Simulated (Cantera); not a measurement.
A freely propagating, adiabatic, planar premixed flame of C₂H₆ : O₂ : N₂ = 1 : 2.5 : 12 (molar parts), unburnt at 575 K and 0.590 bar; mixture-averaged transport, grid criteria slope 0.08 and curve 0.16, no radiation.

Model: GRI-Mech 3.0 (53 species, 325 reactions), integrated in Cantera. Burning velocities carry a grid error of a few per cent, more on coarse grids.

x: mole fraction of selected species; z is measured from the peak of heat release.

```json
[
 {"z (mm)": "-2.29", "T (K)": "576", "u (m/s)": "0.675", "x C₂H₆": "0.0643", "x O₂": "0.161", "x N₂O": "<1e-8", "x C₂H": "<1e-8", "x HO₂": "5.65e-7", "x HCO": "<1e-8"},
 {"z (mm)": "-1.53", "T (K)": "580", "u (m/s)": "0.683", "x C₂H₆": "0.0639", "x O₂": "0.159", "x N₂O": "<1e-8", "x C₂H": "<1e-8", "x HO₂": "3.06e-6", "x HCO": "<1e-8"},
 {"z (mm)": "-1.15", "T (K)": "595", "u (m/s)": "0.705", "x C₂H₆": "0.0633", "x O₂": "0.157", "x N₂O": "<1e-8", "x C₂H": "<1e-8", "x HO₂": "1.37e-5", "x HCO": "<1e-8"},
 {"z (mm)": "-0.765", "T (K)": "(withheld)", "u (m/s)": "0.818", "x C₂H₆": "0.0602", "x O₂": "0.149", "x N₂O": "<1e-8", "x C₂H": "<1e-8", "x HO₂": "(withheld)", "x HCO": "<1e-8"},
 {"z (mm)": "-0.382", "T (K)": "(withheld)", "u (m/s)": "1.31", "x C₂H₆": "(withheld)", "x O₂": "(withheld)", "x N₂O": "<1e-8", "x C₂H": "<1e-8", "x HO₂": "(withheld)", "x HCO": "(withheld)"},
 {"z (mm)": "-0.191", "T (K)": "1394", "u (m/s)": "1.77", "x C₂H₆": "0.0162", "x O₂": "0.0733", "x N₂O": "<1e-8", "x C₂H": "3.98e-8", "x HO₂": "0.000182", "x HCO": "1.40e-5"},
 {"z (mm)": "0", "T (K)": "1706", "u (m/s)": "2.21", "x C₂H₆": "0.00121", "x O₂": "0.0344", "x N₂O": "1.41e-8", "x C₂H": "1.42e-6", "x HO₂": "5.55e-5", "x HCO": "3.72e-5"},
 {"z (mm)": "0.191", "T (K)": "1865", "u (m/s)": "2.43", "x C₂H₆": "9.58e-6", "x O₂": "0.0120", "x N₂O": "1.46e-8", "x C₂H": "2.89e-6", "x HO₂": "6.48e-6", "x HCO": "1.66e-5"},
 {"z (mm)": "0.382", "T (K)": "1918", "u (m/s)": "2.49", "x C₂H₆": "9.30e-8", "x O₂": "0.00385", "x N₂O": "1.21e-8", "x C₂H": "1.28e-6", "x HO₂": "1.03e-6", "x HCO": "3.98e-6"},
 {"z (mm)": "0.765", "T (K)": "1941", "u (m/s)": "2.51", "x C₂H₆": "<1e-8", "x O₂": "0.000607", "x N₂O": "<1e-8", "x C₂H": "1.29e-7", "x HO₂": "1.56e-7", "x HCO": "3.14e-7"},
 {"z (mm)": "1.53", "T (K)": "1953", "u (m/s)": "2.52", "x C₂H₆": "<1e-8", "x O₂": "0.000231", "x N₂O": "<1e-8", "x C₂H": "<1e-8", "x HO₂": "7.49e-8", "x HCO": "9.59e-8"},
 {"z (mm)": "3.06", "T (K)": "1966", "u (m/s)": "2.54", "x C₂H₆": "<1e-8", "x O₂": "0.000157", "x N₂O": "<1e-8", "x C₂H": "<1e-8", "x HO₂": "5.28e-8", "x HCO": "7.79e-8"},
 {"z (mm)": "6.12", "T (K)": "1981", "u (m/s)": "2.55", "x C₂H₆": "<1e-8", "x O₂": "8.80e-5", "x N₂O": "<1e-8", "x C₂H": "<1e-8", "x HO₂": "3.09e-8", "x HCO": "5.89e-8"}
]
```

### Question
What belongs in the gaps?

### Answer

- -0.765, T (K): 680
- -0.765, x HO₂: 8.87e-5
- -0.382, T (K): 1054
- -0.382, x C₂H₆: 0.0398
- -0.382, x O₂: 0.111
- -0.382, x HO₂: 0.000298
- -0.382, x HCO: 6.71e-7
